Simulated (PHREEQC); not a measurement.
0.45 mol of Pyrite (FeS2) reacts with 1 kg of water at 25 °C by the database's rate law, with log area 1.8 (m² per mol), exponents 0.67, 0.5 (O2) and -0.11 (H+). Oxygen is held at 0.21 atm. The system is closed to CO2. Nothing may precipitate in this run.

Model: ion-association model, phreeqc.dat, run in PHREEQC.

Predict pH, dissolved Fe (mol/kgw) at time (s) = 250000, 437500, 750000.


```csv
time (s),pH,dissolved Fe (mol/kgw)
250000,2.77,0.00161
437500,2.62,0.00271
750000,2.46,0.00446
```
